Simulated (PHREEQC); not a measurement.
PHREEQC input (ion-association model, phreeqc.dat):

```
SOLUTION 1
  temp 60
  units mmol/kgw
  pH 7 charge
END
USE solution 1
INCREMENTAL_REACTIONS true
KINETICS 1
  Quartz
    -formula SiO2
    -m0 0.078
    -parms 25 1
  -steps 2.5e+07 2.5e+07 2.5e+07 2.5e+07 2.5e+07 2.5e+07 2.5e+07 2.5e+07 2.5e+07 2.5e+07 2.5e+07 2.5e+07 2.5e+07 2.5e+07 2.5e+07 2.5e+07
  -cvode true
EQUILIBRIUM_PHASES 1
  CO2(g) -2.5 10
  O2(g) -0.68 10
SELECTED_OUTPUT 1
  -reset false
  -pH true
  -pe true
  -ionic_strength true
  -water true
  -kinetic_reactants Quartz
  -totals C Si C(-4) C(4)
  -molalities H+ H4SiO4 CO3-2 OH- O2 HCO3- CO2 (CO2)2 H3SiO4- H2SiO4-2
  -saturation_indices Quartz SiO2(a)
PRINT
  -reset false
END
```

Selected output (columns that matter, 16 of 16 rows; time (s) added in front):

```
time (s)	pH	mu	C	Si	m_H+	m_H4SiO4	m_OH-	m_HCO3-	si_Quartz	si_SiO2(a)	k_Quartz	dk_Quartz
2.5e+07	5.2862	5.1884e-06	5.717e-05	4.1724e-05	5.1883e-06	4.1721e-05	1.8714e-08	5.1663e-06	-0.8605	-1.9254	0.077958	-4.1724e-05
5e+07	5.2861	5.1897e-06	5.7169e-05	7.768e-05	5.1897e-06	7.7674e-05	1.8709e-08	5.1649e-06	-0.5906	-1.6555	0.077922	-3.5956e-05
7.5e+07	5.286	5.1909e-06	5.7168e-05	0.00010867	5.1909e-06	0.00010866	1.8705e-08	5.1637e-06	-0.4447	-1.5097	0.077891	-3.0992e-05
1e+08	5.2859	5.192e-06	5.7167e-05	0.00013539	5.1919e-06	0.00013538	1.8701e-08	5.1627e-06	-0.3493	-1.4142	0.077865	-2.6715e-05
1.25e+08	5.2858	5.1928e-06	5.7166e-05	0.00015842	5.1928e-06	0.00015841	1.8698e-08	5.1618e-06	-0.2811	-1.346	0.077842	-2.3031e-05
1.5e+08	5.2858	5.1936e-06	5.7165e-05	0.00017827	5.1935e-06	0.00017826	1.8695e-08	5.1611e-06	-0.2298	-1.2947	0.077822	-1.9855e-05
1.75e+08	5.2857	5.1942e-06	5.7164e-05	0.00019539	5.1942e-06	0.00019538	1.8693e-08	5.1604e-06	-0.19	-1.2549	0.077805	-1.7118e-05
2e+08	5.2857	5.1948e-06	5.7164e-05	0.00021015	5.1947e-06	0.00021014	1.8691e-08	5.1599e-06	-0.1583	-1.2233	0.07779	-1.476e-05
2.25e+08	5.2856	5.1953e-06	5.7163e-05	0.00022288	5.1952e-06	0.00022286	1.8689e-08	5.1594e-06	-0.1328	-1.1977	0.077777	-1.2727e-05
2.5e+08	5.2856	5.1957e-06	5.7163e-05	0.00023385	5.1956e-06	0.00023384	1.8688e-08	5.159e-06	-0.1119	-1.1769	0.077766	-1.0973e-05
2.75e+08	5.2856	5.1961e-06	5.7163e-05	0.00024332	5.196e-06	0.0002433	1.8686e-08	5.1586e-06	-0.0947	-1.1596	0.077757	-9.4627e-06
3e+08	5.2855	5.1964e-06	5.7162e-05	0.00025148	5.1963e-06	0.00025146	1.8685e-08	5.1583e-06	-0.0804	-1.1453	0.077749	-8.1614e-06
3.25e+08	5.2855	5.1966e-06	5.7162e-05	0.00025851	5.1966e-06	0.00025849	1.8684e-08	5.158e-06	-0.0684	-1.1333	0.077741	-7.0329e-06
3.5e+08	5.2855	5.1969e-06	5.7162e-05	0.00026457	5.1968e-06	0.00026455	1.8683e-08	5.1578e-06	-0.0583	-1.1233	0.077735	-6.0641e-06
3.75e+08	5.2855	5.1971e-06	5.7162e-05	0.00026981	5.197e-06	0.00026978	1.8683e-08	5.1576e-06	-0.0498	-1.1148	0.07773	-5.2305e-06
4e+08	5.2855	5.1973e-06	5.7161e-05	0.00027431	5.1972e-06	0.00027429	1.8682e-08	5.1574e-06	-0.0426	-1.1076	0.077726	-4.508e-06
```

Away from 25 °C the constants follow the database's enthalpies or fits; those with neither stay at their 25 °C values.
